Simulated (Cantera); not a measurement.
# Adiabatic ignition

An adiabatic, constant-pressure homogeneous reactor starts with C2H4 : O2 : N2 = 1 : 2.73 : 10.3 (molar parts), at 1000 K and 1.38 atm.

Model: GRI-Mech 3.0 (53 species, 325 reactions), integrated in Cantera. GRI-Mech 3.0 was tuned for natural gas; its chemistry of ethylene as a main component is partial and can be far from experiment.

```tsv
t (s)	T (K)	x C2H4	x O2	x H2	x NO2	x H2O2	x CH2CO	x N2O
7.00e-6	1000	0.0713	0.195	6.24e-12	<1e-12	<1e-12	<1e-12	<1e-12
1.59e-5	1000	0.0713	0.195	1.42e-11	<1e-12	<1e-12	<1e-12	<1e-12
3.63e-5	1000	0.0713	0.195	3.23e-11	<1e-12	<1e-12	<1e-12	<1e-12
8.25e-5	1000	0.0713	0.195	7.35e-11	<1e-12	<1e-12	<1e-12	<1e-12
0.000188	1000	0.0713	0.195	1.67e-10	<1e-12	<1e-12	<1e-12	<1e-12
0.000427	1000	0.0713	0.195	3.81e-10	<1e-12	<1e-12	<1e-12	<1e-12
0.000973	1000	0.0713	0.195	8.67e-10	<1e-12	<1e-12	<1e-12	<1e-12
0.00221	1000	0.0713	0.195	1.97e-9	<1e-12	<1e-12	<1e-12	<1e-12
0.00504	1000	0.0713	0.195	4.49e-9	<1e-12	<1e-12	<1e-12	<1e-12
0.0115	1000	0.0713	0.195	1.02e-8	<1e-12	<1e-12	1.75e-12	<1e-12
0.0261	1000	0.0713	0.195	2.33e-8	<1e-12	<1e-12	6.02e-12	<1e-12
0.0594	1000	0.0713	0.195	5.29e-8	<1e-12	<1e-12	3.45e-11	<1e-12
0.135	1000	0.0713	0.195	1.21e-7	<1e-12	1.73e-12	8.94e-10	<1e-12
0.308	2685	<1e-12	0.0108	0.0129	1.33e-6	1.44e-7	<1e-12	4.15e-7
0.700	2685	<1e-12	0.0108	0.0129	1.33e-6	1.44e-7	<1e-12	4.15e-7
```
x: mole fraction; the columns are a selection and need not sum to one.

| Item | Result |
|---|---|
| time of steepest temperature rise | 0.234 s |
| temperature at 0.700 s | 2685 K |
| equilibrium temperature | 2685 K |
| x(C2H4) at 0.700 s | <1e-12 (gas-phase equilibrium <1e-12) |
| x(O2) at 0.700 s | 0.0108 (gas-phase equilibrium 0.0108) |
| x(H2) at 0.700 s | 0.0129 (gas-phase equilibrium 0.0129) |
